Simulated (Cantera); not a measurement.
**NiS + H₂ (hydrogen reduction and annealing atmospheres)**

A closed system holds: 1 mol NiS, a varied amount of H₂, equilibrated at 1.90 bar.

Method: chemical equilibrium by Gibbs-energy minimisation in Cantera with the NASA 1993 tables (ideal gas, pure condensed phases). Candidate condensed phases: Ni, NiS, NiS₂, Ni₃S₂, Ni₃S₄, S; 9 gas species. Metal and sulfide melt together well below either melting point, which pure phases cannot show. Mutual solubility and eutectic melting of coexisting phases are not modelled. The numbers say what is thermodynamically allowed, not how fast it happens.

Problem. Map the stable condensed phases over T = 875, 900, 925, 950, 975, 1000, 1025, 1050, 1075 K and n(H₂) in mol = 24, 42, 60, 78, 96, 110, 130, 150, 170, 190, 200.

Solution. 
```
T in K \ n(H₂) in mol
          24  42  60  78  96 110 130 150 170 190 200
   1075    A   A   A   B   B   B   B   B   B   B   B
   1050    A   A   A   B   B   B   B   B   B   B   B
   1025    A   A   A   A   B   B   B   B   B   B   B
   1000    A   A   A   A   A   B   B   B   B   B   B
    975    A   A   A   A   A   A   B   B   B   B   B
    950    A   A   A   A   A   A   A   B   B   B   B
    925    A   A   A   A   A   A   A   A   B   B   B
    900    A   A   A   A   A   A   A   A   A   A   B
    875    A   A   A   A   A   A   A   A   A   A   A
```
A: Ni₃S₂; B: Ni + Ni₃S₂.
